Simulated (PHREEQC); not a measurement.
PHREEQC input (ion-association model, phreeqc.dat):

```
SOLUTION 1
  temp 10
  units mol/kgw
  pH 7 charge
  F 0.34508
  N(-3) 0.26
  Si 0.00018
  Cl 0.0007
END
```

Output (species under 1e-12 mol/kgw left out):

```
Initial solution 1.

-----------------------------Solution composition------------------------------

	Elements           Molality       Moles

	Cl                7.000e-04   7.000e-04
	F                 3.451e-01   3.451e-01
	N(-3)             2.600e-01   2.600e-01
	Si                1.800e-04   1.800e-04

----------------------------Description of solution----------------------------

                                       pH  =   3.536      Charge balance
                                       pe  =   4.000
    Specific Conductance (µS/cm,  10°C)  = 16733
                        Density (g/cm³)  =   1.00538
                               Volume (L)  =   1.00595
                        Activity of water  =   0.990
                 Ionic strength (mol/kgw)  =   2.605e-01
                       Mass of water (kg)  =   1.000e+00
                 Total alkalinity (eq/kg)  =  -8.578e-02
                       Temperature (°C)  =  10.00
                  Electrical balance (eq)  =   4.145e-15
 Percent error, 100*(Cat-|An|)/(Cat+|An|)  =   0.00
                               Iterations  =   9
                                  Total H  = 1.121375e+02
                                  Total O  = 5.550622e+01

----------------------------Distribution of species----------------------------

                                               Log       Log       Log    mole V
   Species          Molality    Activity  Molality  Activity     Gamma  cm³/mol

   H+              3.678e-04   2.910e-04    -3.434    -3.536    -0.102      0.00
   OH-             1.449e-11   1.001e-11   -10.839   -11.000    -0.161     -4.34
   H2O             5.551e+01   9.903e-01     1.744    -0.004     0.000     18.02
Cl            7.000e-04
   Cl-             7.000e-04   4.910e-04    -3.155    -3.309    -0.154     17.77
F             3.451e-01
   F-              2.235e-01   1.544e-01    -0.651    -0.811    -0.161     -1.29
   HF              4.888e-02   5.190e-02    -1.311    -1.285     0.026     11.64
   HF2-            3.581e-02   2.659e-02    -1.446    -1.575    -0.129     21.48
   SiF6-2          1.800e-04   5.018e-05    -3.745    -4.299    -0.555     42.75
N(-3)         2.600e-01
   NH4+            2.600e-01   1.720e-01    -0.585    -0.764    -0.179     17.62
   NH3             1.037e-07   1.101e-07    -6.984    -6.958     0.026     23.51
Si            1.800e-04
   SiF6-2          1.800e-04   5.018e-05    -3.745    -4.299    -0.555     42.75

------------------------------Saturation indices-------------------------------

  Phase               SI** log IAP   log K(283 K,   1 atm)

  Chalcedony      -12.37    -16.11   -3.73  SiO2
  H2(g)           -15.10    -18.15   -3.05  H2
  H2O(g)           -1.91     -0.00    1.91  H2O
  NH3(g)           -9.09     -6.96    2.13  NH3
  O2(g)           -58.41    -61.18   -2.77  O2
  Quartz          -11.89    -16.11   -4.21  SiO2
  SiO2(a)         -13.27    -16.11   -2.84  SiO2

**For a gas, SI = log10(fugacity). Fugacity = pressure * phi / 1 atm.
  For ideal gases, phi = 1.
```

This is a speciation only: nothing precipitates in the calculation. Complexes and solids missing from the database can't appear. Constants without temperature data keep their 25 °C values here. SiF6-2 is the database's only silicon fluoride. Rows of some solids may be left out of the saturation table. The pe isn't typed and stays at its default of 4, so the indices of metals, sulfur and redox gases mean little. The printed conductance leaves out ions that have no diffusion coefficient in the database. Solids whose constants lack an enthalpy keep their 25 °C log K in the table.
